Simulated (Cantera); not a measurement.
Standard-state values (1 bar) from the NASA 1993 polynomials, evaluated with Cantera. Values are per mole of reaction as written; species without (g) are pure solids or liquids, kept so even where they would boil at 1 bar.

2 CrN + 2 OH(g) ⇌ 2 Cr + 2 NO(g) + H2(g), with ΔH° = 338.4 kJ and ΔS° = 157.3 J/K at 300 K.

Task: How far is the shortcut ΔG° ≈ ΔH°(300 K) − T·ΔS°(300 K) from the full temperature-dependent value at 1148, 1248, 1348, 1448, 1548, 1648, 1748, 1848 K?

Result: 
| T (K) | shortcut (kJ) | full (kJ) | difference (kJ) | difference in log10 K |
|---|---|---|---|---|
| 1148 | 157.8 | 168.7 | -10.9 | 0.50 |
| 1248 | 142.0 | 154.7 | -12.7 | 0.53 |
| 1348 | 126.3 | 140.7 | -14.5 | 0.56 |
| 1448 | 110.6 | 126.8 | -16.2 | 0.58 |
| 1548 | 94.8 | 112.7 | -17.9 | 0.60 |
| 1648 | 79.1 | 98.6 | -19.5 | 0.62 |
| 1748 | 63.4 | 84.5 | -21.1 | 0.63 |
| 1848 | 47.6 | 70.2 | -22.6 | 0.64 |
The shortcut ignores the heat-capacity change of the reaction.
